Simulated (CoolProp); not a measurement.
A simple Rankine cycle with CF3OCH3 (HFE-143m): condensing at 314.15 K, boiler at 2.76 MPa, turbine inlet 378.9 K, turbine efficiency 0.9, pump efficiency 0.6, no recuperator. Each further row changes one setting.

Values from CoolProp's reference Helmholtz-energy equation of state, Akasaka 2012.

```json
[
 {"case": "as stated", "thermal efficiency (%)": "9.5", "net work (kJ/kg)": "19.2", "heat in (kJ/kg)": "203", "turbine exit temperature (K)": "331.6", "volume ratio over the turbine": "3.50"},
 {"case": "turbine inlet 398.9 K", "thermal efficiency (%)": "9.7", "net work (kJ/kg)": "22.5", "heat in (kJ/kg)": "232", "turbine exit temperature (K)": "354.9", "volume ratio over the turbine": "3.30"},
 {"case": "condensing temperature 306.15 K", "thermal efficiency (%)": "10.9", "net work (kJ/kg)": "23.5", "heat in (kJ/kg)": "215", "turbine exit temperature (K)": "324.3", "volume ratio over the turbine": "4.36"},
 {"case": "boiler pressure 1.93 MPa", "thermal efficiency (%)": "7.1", "net work (kJ/kg)": "15.6", "heat in (kJ/kg)": "220", "turbine exit temperature (K)": "350.2", "volume ratio over the turbine": "2.24"},
 {"case": "turbine efficiency 0.8", "thermal efficiency (%)": "8.3", "net work (kJ/kg)": "16.8", "heat in (kJ/kg)": "203", "turbine exit temperature (K)": "333.7", "volume ratio over the turbine": "3.54"}
]
```
